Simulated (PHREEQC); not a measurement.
Part of a PHREEQC output (ion-association model, phreeqc.dat) (species under 1e-09 mol/kgw left out):

```
Initial solution 1.

-----------------------------Solution composition------------------------------

	Elements           Molality       Moles

	F                 4.200e-01   4.200e-01

----------------------------Description of solution----------------------------

                                       pH  =   1.553      Charge balance
                                       pe  =   4.000
    Specific Conductance (µS/cm,   5°C)  = 6291
                        Density (g/cm³)  =   1.00386
                               Volume (L)  =   1.00453
                        Activity of water  =   0.993
                 Ionic strength (mol/kgw)  =   3.202e-02
                       Mass of water (kg)  =   1.000e+00
                 Total alkalinity (eq/kg)  =  -4.200e-01
                       Temperature (°C)  =   5.00
                  Electrical balance (eq)  =   9.412e-14
 Percent error, 100*(Cat-|An|)/(Cat+|An|)  =   0.00
                               Iterations  =   9
                                  Total H  = 1.114324e+02
                                  Total O  = 5.550622e+01

----------------------------Distribution of species----------------------------

                                               Log       Log       Log    mole V
   Species          Molality    Activity  Molality  Activity     Gamma  cm³/mol

   H+              3.202e-02   2.801e-02    -1.495    -1.553    -0.058      0.00
   H2O             5.551e+01   9.926e-01     1.744    -0.003     0.000     18.02
F             4.200e-01
   HF              3.708e-01   3.736e-01    -0.431    -0.428     0.003     11.23
   HF2-            1.717e-02   1.460e-02    -1.765    -1.836    -0.070     20.69
   F-              1.485e-02   1.254e-02    -1.828    -1.902    -0.073     -1.82

------------------------------Saturation indices-------------------------------

  Phase               SI** log IAP   log K(278 K,   1 atm)

  H2(g)           -11.13    -14.16   -3.03  H2
  H2O(g)           -2.06     -0.00    2.06  H2O
  O2(g)           -68.27    -70.98   -2.71  O2

**For a gas, SI = log10(fugacity). Fugacity = pressure * phi / 1 atm.
  For ideal gases, phi = 1.
```

Q: What share of the F does its main species hold, and what mean charge does dissolved F carry?

A: HF holds 88 % of the F; over all its species the charge per F is -0.08.

No solid was allowed to form. Constants without temperature data keep their 25 °C values here. Rows of some solids may be left out of the saturation table. The pe isn't typed and stays at its default of 4, so the indices of metals, sulfur and redox gases mean little. The printed conductance leaves out ions that have no diffusion coefficient in the database. Solids whose constants lack an enthalpy keep their 25 °C log K in the table.
